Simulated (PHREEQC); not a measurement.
0.025 g of hydrous ferric oxide (600 m²/g; 0.2 weak and 0.005 strong sites per Fe, Dzombak-Morel constants, diffuse double layer) in 1 kg of water with 0.05 mol/kgw of an inert sodium salt and 2.1e-05 mol/kgw CaCl2, 2e-05 mol/kgw H3BO3 and 2e-06 mol/kgw CdCl2, at 25 °C; the pH is set by adding NaOH or the inert anion's acid. Oxygen alone is held at its pressure in air (log pO2 = -0.68). No CO2 enters from the air. Nothing may precipitate in this run.

All values are PHREEQC results (ion-association model, wateq4f.dat), not measurements.

Task: Predict Cd sorbed (%) at pH = 4.67, 6, 8.

Result: 
```csv
pH,Cd sorbed (%)
4.67,0.0
6,2.6
8,87.2
```

Species that the database lacks are ignored.
